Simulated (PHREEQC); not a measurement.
Predominance of Mn at 25 °C: total Mn 4e-06 mol/kgw, in an inert sodium salt; pH is set by adding NaOH or an inert acid, and the ionic strength runs from 0.0010 to 0.43 mol/kgw over the map. No CO2 enters from the air. The second axis is log10 of total C(4) in mol/kgw; Mn is present as Mn(2), closed to oxygen. Only these solids could form: Rhodochrosite, Pyrochroite.  Each point names the form that holds most of the Mn.

All values are PHREEQC results (ion-association model, wateq4f.dat), not measurements.

```
log total C(4) | pH from 1 to 9 in steps of 0.5
    -1 | 1  1  1  1  1  1  1  1  1  1  3  3  3  2  2  2  2
  -1.5 | 1  1  1  1  1  1  1  1  1  1  1  1  1  2  2  2  2
    -2 | 1  1  1  1  1  1  1  1  1  1  1  1  1  2  2  2  2
  -2.5 | 1  1  1  1  1  1  1  1  1  1  1  1  1  1  2  2  2
    -3 | 1  1  1  1  1  1  1  1  1  1  1  1  1  1  1  2  2
  -3.5 | 1  1  1  1  1  1  1  1  1  1  1  1  1  1  1  1  2
    -4 | 1  1  1  1  1  1  1  1  1  1  1  1  1  1  1  1  1
  -4.5 | 1  1  1  1  1  1  1  1  1  1  1  1  1  1  1  1  1
    -5 | 1  1  1  1  1  1  1  1  1  1  1  1  1  1  1  1  1
  -5.5 | 1  1  1  1  1  1  1  1  1  1  1  1  1  1  1  1  1
    -6 | 1  1  1  1  1  1  1  1  1  1  1  1  1  1  1  1  1
  -6.5 | 1  1  1  1  1  1  1  1  1  1  1  1  1  1  1  1  1
    -7 | 1  1  1  1  1  1  1  1  1  1  1  1  1  1  1  1  1
```

Key: 1 = Mn+2, 2 = Rhodochrosite (solid), 3 = MnHCO3+.

Phases and species missing from the database can't appear, and slow reactions may keep a real system off this map.
